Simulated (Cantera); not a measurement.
Source: NASA polynomial tables (part measured, part estimated), evaluated in Cantera. Values are per mole of reaction as written; species without (g) are pure solids or liquids, kept so even where they would boil at 1 bar. NbO: taken at fixed stoichiometry.

4 Nb₂O₅ + 3 N₂(g) = 6 NO₂(g) + 8 NbO, with ΔH° = 4446.0 kJ and ΔS° = 684.6 J/K at 300 K.

Task: How far is the shortcut ΔG° ≈ ΔH°(300 K) − T·ΔS°(300 K) from the full temperature-dependent value at 773, 848, 923, 998, 1073, 1148, 1223, 1298, 1373, 1448 K?

Result: 
| T (K) | shortcut (kJ) | full (kJ) | difference (kJ) | difference in log10 K |
|---|---|---|---|---|
| 773 | 3916.8 | 3935.4 | -18.7 | 1.26 |
| 848 | 3865.4 | 3889.6 | -24.2 | 1.49 |
| 923 | 3814.1 | 3844.3 | -30.2 | 1.71 |
| 998 | 3762.7 | 3799.4 | -36.7 | 1.92 |
| 1073 | 3711.4 | 3754.9 | -43.5 | 2.12 |
| 1148 | 3660.0 | 3710.8 | -50.7 | 2.31 |
| 1223 | 3608.7 | 3667.0 | -58.3 | 2.49 |
| 1298 | 3557.4 | 3623.5 | -66.1 | 2.66 |
| 1373 | 3506.0 | 3580.2 | -74.2 | 2.82 |
| 1448 | 3454.7 | 3537.1 | -82.5 | 2.97 |
The shortcut ignores the heat-capacity change of the reaction.
